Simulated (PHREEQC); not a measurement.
Part of a PHREEQC output (ion-association model, phreeqc.dat) (species under 1e-09 mol/kgw left out):

```
Initial solution 1.

-----------------------------Solution composition------------------------------

	Elements           Molality       Moles

	Cl                7.500e-03   7.500e-03
	Cu(2)             1.100e-02   1.100e-02
	Fe(3)             2.500e-03   2.500e-03
	N(5)              2.700e-02   2.700e-02

----------------------------Description of solution----------------------------

                                       pH  =   2.282      Charge balance
                                       pe  =   4.000
    Specific Conductance (µS/cm,  25°C)  = 4934
                        Density (g/cm³)  =   1.00139
                               Volume (L)  =   1.00141
                        Activity of water  =   0.999
                 Ionic strength (mol/kgw)  =   5.062e-02
                       Mass of water (kg)  =   1.000e+00
                 Total alkalinity (eq/kg)  =  -1.000e-02
                       Temperature (°C)  =  25.00
                           Pressure (atm)  = 50.00
                  Electrical balance (eq)  =   8.286e-13
 Percent error, 100*(Cat-|An|)/(Cat+|An|)  =   0.00
                               Iterations  =  10
                                  Total H  = 1.110197e+02
                                  Total O  = 5.558834e+01

----------------------------Distribution of species----------------------------

                                               Log       Log       Log    mole V
   Species          Molality    Activity  Molality  Activity     Gamma  cm³/mol

   H+              6.126e-03   5.229e-03    -2.213    -2.282    -0.069      0.00
   H2O             5.551e+01   9.991e-01     1.744    -0.000     0.000     18.03
Cl            7.500e-03
   Cl-             7.271e-03   5.918e-03    -2.138    -2.228    -0.089     18.28
   FeCl+2          1.236e-04   5.724e-05    -3.908    -4.242    -0.334     (0)
   CuCl+           1.008e-04   8.227e-05    -3.996    -4.085    -0.088      0.83
   FeCl2+          1.903e-06   1.570e-06    -5.721    -5.804    -0.084     (0)
   CuCl2           2.524e-07   2.553e-07    -6.598    -6.593     0.005     31.02
Cu(2)         1.100e-02
   Cu+2            1.090e-02   5.250e-03    -1.963    -2.280    -0.317    -25.66
   CuCl+           1.008e-04   8.227e-05    -3.996    -4.085    -0.088      0.83
   CuCl2           2.524e-07   2.553e-07    -6.598    -6.593     0.005     31.02
   CuOH+           1.211e-08   9.879e-09    -7.917    -8.005    -0.088     (0)
Fe(3)         2.500e-03
   Fe+3            1.283e-03   3.088e-04    -2.892    -3.510    -0.619     (0)
   FeOH+2          8.528e-04   3.949e-04    -3.069    -3.403    -0.334     (0)
   FeCl+2          1.236e-04   5.724e-05    -3.908    -4.242    -0.334     (0)
   Fe2(OH)2+4      9.876e-05   4.198e-06    -4.005    -5.377    -1.372     (0)
   Fe(OH)2+        3.128e-05   2.591e-05    -4.505    -4.587    -0.082     (0)
   Fe3(OH)4+5      3.159e-06   2.272e-08    -5.501    -7.644    -2.143     (0)
   FeCl2+          1.903e-06   1.570e-06    -5.721    -5.804    -0.084     (0)
N(5)          2.700e-02
   NO3-            2.700e-02   2.176e-02    -1.569    -1.662    -0.094     29.61

------------------------------Saturation indices-------------------------------

  Phase               SI** log IAP   log K(298 K,  50 atm)

  Fe(OH)3(a)       -1.51      3.33    4.84  Fe(OH)3
  Goethite          4.35      3.33   -1.01  FeOOH
  H2(g)           -12.61    -15.74   -3.13  H2
  H2O(g)           -1.49     -0.00    1.49  H2O
  Hematite         10.70      6.67   -4.03  Fe2O3
  O2(g)           -58.03    -60.95   -2.92  O2

**For a gas, SI = log10(fugacity). Fugacity = pressure * phi / 1 atm.
  For ideal gases, phi = 1.
```

### Question
What share of the Fe does its main species hold, and what mean charge does dissolved Fe carry?

### Answer
Fe+3 holds 51 % of the Fe; over all its species the charge per Fe is 2.50.

This is a speciation only: nothing precipitates in the calculation. The solution is supersaturated, for example in Hematite (slow to form), Goethite (slow to form), so a real one may precipitate; this is no full list. Species that the database lacks are ignored. Under pressure, the constants of complexes without a molar volume in the database are unreliable. Rows of some solids may be left out of the saturation table. The pe isn't typed and stays at its default of 4, so the indices of metals, sulfur and redox gases mean little. The printed conductance leaves out ions that have no diffusion coefficient in the database. Solids without a molar volume get a wrong pressure term in the table.
